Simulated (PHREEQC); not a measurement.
NH3 is added in steps, without added water, to 1 kg of water holding 0.0068 mol/kgw KH2PO4, 0.0013 mol/kgw NaOH and 0.0007 mol/kgw H4SiO4, at 20 °C. Oxygen alone is held at its pressure in air (log pO2 = -0.68). No CO2 enters from the air. No solid was allowed to form.

Base run: PHREEQC, ion-association model, phreeqc.dat. Each further column changes one thing. The table gives H2PO4- (mol/kgw).

| NH3 added (mol) | base | NaOH left out | H4SiO4 left out | 0.0039 mol/kgw CO2 added | solids may form |
|---|---|---|---|---|---|
| 0 | 0.00550 | 0.00675 | 0.00550 | [?] | 0.00550 |
| 0.00084 | 0.00466 | 0.00596 | 0.00466 | 0.00613 | 0.00466 |
| 0.00147 | 0.00403 | 0.00533 | 0.00403 | 0.00586 | 0.00403 |
| 0.00231 | 0.00320 | 0.00450 | 0.00320 | 0.00545 | 0.00320 |
| 0.00315 | 0.00238 | 0.00366 | 0.00237 | 0.00496 | 0.00238 |
| 0.00378 | 0.00177 | 0.00304 | 0.00176 | 0.00456 | 0.00177 |
| 0.00462 | 0.000989 | 0.00222 | 0.000983 | 0.00398 | 0.000989 |
| 0.00525 | 0.000503 | 0.00162 | [?] | [?] | 0.000503 |
| 0.00609 | 0.000182 | 0.000872 | 0.000175 | 0.00287 | 0.000182 |
| 0.00693 | 9.51e-5 | 0.000347 | 9.02e-5 | [?] | 9.51e-5 |
| 0.00756 | 6.89e-5 | 0.000184 | 6.50e-5 | 0.00170 | 6.89e-5 |
| 0.0084 | 5.01e-5 | 0.000104 | 4.72e-5 | [?] | 5.01e-5 |

Question: Fill in the missing entries.

Answer: 
- 0, 0.0039 mol/kgw CO2 added: 0.00644
- 0.00525, H4SiO4 left out: 0.000494
- 0.00525, 0.0039 mol/kgw CO2 added: 0.00352
- 0.00693, 0.0039 mol/kgw CO2 added: 0.00220
- 0.0084, 0.0039 mol/kgw CO2 added: 0.00105

 Solids allowed in the column 'solids may form': SiO2(a).
